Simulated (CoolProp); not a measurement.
A single-stage vapour-compression cycle with the fluid: evaporating at 311.15 K (dew point), condensing at 345.15 K (bubble point), superheat 8 K, subcooling 2 K, compressor efficiency 0.75, no pressure losses. The same conditions are run with several fluids, on thermodynamics alone (safety and materials aside).

Computed with CoolProp (reference Helmholtz-energy equation of state of each fluid (chlorine: Thol 2021; R1234ze(E): Thol 2016; methanol: de Reuck 1993; isobutane: Bücker 2006; vinyl chloride: Thol 2022; tetrahydrofuran: Fiedler 2023)).

```csv
fluid,cooling COP,pressure ratio,discharge temperature (K),refrigerating effect (kJ/kg),volumetric capacity (kJ/m³)
chlorine,5.77,2.13,400.2,208,6890
R1234ze(E),5.37,2.32,355.5,116,4270
methanol,6.20,4.18,428.1,1080,432
isobutane,5.66,2.25,352.0,244,3050
vinyl chloride,5.99,2.29,374.7,266,3940
tetrahydrofuran,6.34,3.30,369.4,387,396
```
